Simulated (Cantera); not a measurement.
A closed system holds: 1 mol SiO2, 4.2 mol F2, 0.13 mol O2, equilibrated at 1348 K and 0.0100 bar.

Cantera equilibrium calculation (NASA polynomials, part measured and part estimated; ideal gas, pure solids and liquids). Candidate condensed phases: Si, SiO2; 17 gas species. Kinetics and transport are ignored.

Base state: F 0.670, O2 0.174, SiF4 0.154, F2 0.00273 (mole fractions); condensed: gas only.

Question: What changes in the equilibrium state with this change: 0.02 mol H2S added?

Answer: 
```csv
species,before,after
F,0.670,0.656
O2,0.174,0.176
SiF4,0.154,0.156
HF,0,0.00624
SF6,0,0.00303
SO2F2,0,6.62e-5
SF4,0,2.32e-5
```
Further candidate phases: H2O, H2SO4, S.

Question: What changes in the equilibrium state with this change: SiO2 replaced by MgO?

Answer: 
```csv
species,before,after
F,0.670,0.905
O2,0.174,0.0900
F2,0.00273,0.00497
SiF4,0.154,0
MgF2,0,0.000190
"MgF2(s), mol",0,0.999
```
Further candidate phases: Mg, MgF2, MgO.
